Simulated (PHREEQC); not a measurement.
A solution holds 0.0495 mol/kgw Na2S, 0.0011 mol/kgw NaCl and 0.00089 mol/kgw NaAsO2, at 20 °C. Closed to the air; pH follows from the charge balance.

All values are PHREEQC results (ion-association model, wateq4f.dat), not measurements.

The ionic strength comes out as 0.120 mol/kgw. What activity coefficients do H2AsO3-, HAsO3-2, OH-, Na+, HS- get?

H2AsO3- 0.77, HAsO3-2 0.36, OH- 0.75, Na+ 0.77, HS- 0.75.

This is a speciation only: nothing precipitates in the calculation. With this much S-2 the pH rests on the database's HS-/S-2 constant; if that pK is higher, the solution is more alkaline. The database's pK near 12.9 for HS-/S-2 is now thought far too low, so its S-2 is overstated. The polysulfide entries of wateq4f.dat were taken out for this run.
